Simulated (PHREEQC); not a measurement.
Hard or scaling water: an equilibrium model

A solution holds 0.0082 mol MgCl2, 0.0016 mol Na2CO3 and 1.2 mol NaCl per kg of water, at 25 °C. Closed to the air; pH follows from the charge balance.

Model: ion-association model, wateq4f.dat, run in PHREEQC.

**Question.** Give the saturation index SI = log(IAP/K) of Magnesite (MgCO3), Brucite (Mg(OH)2), Halite (NaCl), before anything precipitates. Which could form?

**Answer.** Magnesite +1.05; Brucite +0.29; Halite -1.79. Supersaturated: Magnesite, Brucite. (pH 9.88.)

Caution: at this ionic strength the ion-association model is outside its range; a Pitzer model would be the better tool where its parameters exist.
